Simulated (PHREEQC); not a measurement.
PHREEQC input (ion-association model, phreeqc.dat):

```
SOLUTION 1
  temp 25
  units mol/kgw
  pH 7 charge
  F 0.1832
  Si 0.0022
  N(-3) 0.0044
END
```

Output:

```
Initial solution 1.

-----------------------------Solution composition------------------------------

	Elements           Molality       Moles

	F                 1.832e-01   1.832e-01
	N(-3)             4.400e-03   4.400e-03
	Si                2.200e-03   2.200e-03

----------------------------Description of solution----------------------------

                                       pH  =   1.894      Charge balance
                                       pe  =   4.000
    Specific Conductance (µS/cm,  25°C)  = 5315
                        Density (g/cm³)  =   0.99867
                               Volume (L)  =   1.00512
                        Activity of water  =   0.997
                 Ionic strength (mol/kgw)  =   2.099e-02
                       Mass of water (kg)  =   1.000e+00
                 Total alkalinity (eq/kg)  =  -1.788e-01
                       Temperature (°C)  =  25.00
                  Electrical balance (eq)  =   1.965e-11
 Percent error, 100*(Cat-|An|)/(Cat+|An|)  =   0.00
                               Iterations  =  10
                                  Total H  = 1.112000e+02
                                  Total O  = 5.550622e+01

----------------------------Distribution of species----------------------------

                                               Log       Log       Log    mole V
   Species          Molality    Activity  Molality  Activity     Gamma  cm³/mol

   H+              1.439e-02   1.277e-02    -1.842    -1.894    -0.052      0.00
   OH-             9.139e-13   7.899e-13   -12.039   -12.102    -0.063     -3.98
   H2O             5.551e+01   9.968e-01     1.744    -0.001     0.000     18.07
F             1.832e-01
   HF              1.503e-01   1.511e-01    -0.823    -0.821     0.002     12.50
   F-              9.125e-03   7.886e-03    -2.040    -2.103    -0.063     -1.21
   HF2-            5.265e-03   4.571e-03    -2.279    -2.340    -0.061     22.17
   SiF6-2          2.200e-03   1.270e-03    -2.658    -2.896    -0.239     43.00
H(0)          2.299e-15
   H2              1.150e-15   1.155e-15   -14.939   -14.937     0.002     28.61
N(-3)         4.400e-03
   NH4+            4.400e-03   3.779e-03    -2.357    -2.423    -0.066     18.06
   NH3             1.678e-10   1.686e-10    -9.775    -9.773     0.002     24.42
O(0)          0.000e+00
   O2              0.000e+00   0.000e+00   -62.510   -62.508     0.002     30.40
Si            2.200e-03
   SiF6-2          2.200e-03   1.270e-03    -2.658    -2.896    -0.239     43.00
   H4SiO4          1.287e-13   1.293e-13   -12.890   -12.888     0.002     52.08
   H3SiO4-         1.722e-21   1.493e-21   -20.764   -20.826    -0.062     28.08
   H2SiO4-2        1.366e-32   7.951e-33   -31.864   -32.100    -0.235     (0)

------------------------------Saturation indices-------------------------------

  Phase               SI** log IAP   log K(298 K,   1 atm)

  Chalcedony       -9.33    -12.89   -3.55  SiO2
  H2(g)           -11.84    -14.94   -3.10  H2
  H2O(g)           -1.50     -0.00    1.50  H2O
  NH3(g)          -11.57     -9.77    1.80  NH3
  O2(g)           -59.62    -62.51   -2.89  O2
  Quartz           -8.91    -12.89   -3.98  SiO2
  SiO2(a)         -10.17    -12.89   -2.71  SiO2

**For a gas, SI = log10(fugacity). Fugacity = pressure * phi / 1 atm.
  For ideal gases, phi = 1.
```

Precipitation was switched off in this run. SiF6-2 is the database's only silicon fluoride. Rows of some solids may be left out of the saturation table. The pe isn't typed and stays at its default of 4, so the indices of metals, sulfur and redox gases mean little. The printed conductance leaves out ions that have no diffusion coefficient in the database.
